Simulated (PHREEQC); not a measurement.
Part of a PHREEQC output (ion-association model, wateq4f.dat) (species under 1e-09 mol/kgw left out):

```
Initial solution 1.

-----------------------------Solution composition------------------------------

	Elements           Molality       Moles

	C(4)              1.276e-04   1.276e-04  Equilibrium with CO2(g)
	Mg                7.470e-04   7.470e-04
	Na                1.080e-01   1.080e-01
	Ni                2.800e-03   2.800e-03
	S(6)              5.761e-02   5.761e-02

----------------------------Description of solution----------------------------

                                       pH  =   4.816      Charge balance
                                       pe  =   4.000
                        Activity of water  =   0.997
                 Ionic strength (mol/kgw)  =   1.503e-01
                       Mass of water (kg)  =   1.000e+00
                 Total alkalinity (eq/kg)  =  -1.260e-04
                       Total CO2 (mol/kg)  =   1.276e-04
                       Temperature (°C)  =  80.00
                  Electrical balance (eq)  =  -1.996e-14
 Percent error, 100*(Cat-|An|)/(Cat+|An|)  =  -0.00
                               Iterations  =  13
                                  Total H  = 1.110126e+02
                                  Total O  = 5.573692e+01

----------------------------Distribution of species----------------------------

                                               Log       Log       Log    mole V
   Species          Molality    Activity  Molality  Activity     Gamma  cm³/mol

   H+              1.930e-05   1.528e-05    -4.714    -4.816    -0.102      0.00
   OH-             2.262e-08   1.595e-08    -7.646    -7.797    -0.152     (0)
   H2O             5.551e+01   9.973e-01     1.744    -0.001     0.000     18.54
C(4)          1.276e-04
   CO2             1.220e-04   1.263e-04    -3.914    -3.899     0.015     (0)
   HCO3-           5.099e-06   3.783e-06    -5.293    -5.422    -0.130     (0)
   NiHCO3+         2.762e-07   2.030e-07    -6.559    -6.693    -0.134     (0)
   NaHCO3          1.497e-07   1.549e-07    -6.825    -6.810     0.015     (0)
   NiCO3           5.162e-08   5.343e-08    -7.287    -7.272     0.015     (0)
   MgHCO3+         5.761e-09   4.123e-09    -8.240    -8.385    -0.145     (0)
Mg            7.470e-04
   MgSO4           5.729e-04   5.931e-04    -3.242    -3.227     0.015     (0)
   Mg+2            1.741e-04   5.705e-05    -3.759    -4.244    -0.485     (0)
   MgHCO3+         5.761e-09   4.123e-09    -8.240    -8.385    -0.145     (0)
   MgOH+           1.179e-09   8.955e-10    -8.928    -9.048    -0.120     (0)
Na            1.080e-01
   Na+             9.914e-02   7.283e-02    -1.004    -1.138    -0.134     (0)
   NaSO4-          8.855e-03   6.570e-03    -2.053    -2.182    -0.130     (0)
   NaHCO3          1.497e-07   1.549e-07    -6.825    -6.810     0.015     (0)
Ni            2.800e-03
   NiSO4           1.464e-03   1.515e-03    -2.834    -2.819     0.015     (0)
   Ni+2            1.333e-03   3.887e-04    -2.875    -3.410    -0.535     (0)
   Ni(SO4)2-2      2.510e-06   7.318e-07    -5.600    -6.136    -0.535     (0)
   NiHCO3+         2.762e-07   2.030e-07    -6.559    -6.693    -0.134     (0)
   NiOH+           1.247e-07   9.166e-08    -6.904    -7.038    -0.134     (0)
   NiCO3           5.162e-08   5.343e-08    -7.287    -7.272     0.015     (0)
S(6)          5.761e-02
   SO4-2           4.660e-02   1.341e-02    -1.332    -1.873    -0.541     (0)
   NaSO4-          8.855e-03   6.570e-03    -2.053    -2.182    -0.130     (0)
   NiSO4           1.464e-03   1.515e-03    -2.834    -2.819     0.015     (0)
   MgSO4           5.729e-04   5.931e-04    -3.242    -3.227     0.015     (0)
   HSO4-           1.125e-04   8.162e-05    -3.949    -4.088    -0.139     (0)
   Ni(SO4)2-2      2.510e-06   7.318e-07    -5.600    -6.136    -0.535     (0)

------------------------------Saturation indices-------------------------------

  Phase               SI** log IAP   log K(353 K,   1 atm)

  Brucite          -8.36      5.39   13.75  Mg(OH)2
  Bunsenite        -3.50      6.22    9.72  NiO
  CO2(g)           -2.00     -3.90   -1.90  CO2
  Epsomite         -4.31     -6.12   -1.82  MgSO4:7H2O
  H2(g)           -17.63    -20.98   -3.35  H2
  H2O(g)           -0.31     -0.00    0.31  H2O
  Magnesite        -6.24    -14.98   -8.73  MgCO3
  Mirabilite       -5.21     -4.16    1.05  Na2SO4:10H2O
  Morenosite       -3.27     -5.29   -2.02  NiSO4:7H2O
  Nahcolite        -6.44     -6.56   -0.12  NaHCO3
  Natron          -13.51    -13.02    0.49  Na2CO3:10H2O
  Ni(OH)2          -8.06      6.22   14.28  Ni(OH)2
  Ni4(OH)6SO4     -18.63     13.37   32.00  Ni4(OH)6SO4
  O2(g)           -32.33    -35.43   -3.11  O2
  Retgersite       -3.38     -5.29   -1.91  NiSO4:6H2O
  Thenardite       -3.90     -4.15   -0.24  Na2SO4
  Thermonatrite   -12.81    -13.01   -0.19  Na2CO3:H2O
  Trona           -16.72    -19.57   -2.85  NaHCO3:Na2CO3:2H2O

**For a gas, SI = log10(fugacity). Fugacity = pressure * phi / 1 atm.
  For ideal gases, phi = 1.
```

### Question
What share of the Na does its main species hold, and what mean charge does dissolved Na carry?

### Answer
Na+ holds 92 % of the Na; over all its species the charge per Na is 0.84.

This is a speciation only: nothing precipitates in the calculation. Species that the database lacks are ignored. Away from 25 °C the constants follow the database's enthalpies or fits; those with neither stay at their 25 °C values. Rows of some solids may be left out of the saturation table. The pe isn't typed and stays at its default of 4, so the indices of metals, sulfur and redox gases mean little. Solids whose constants lack an enthalpy keep their 25 °C log K in the table.
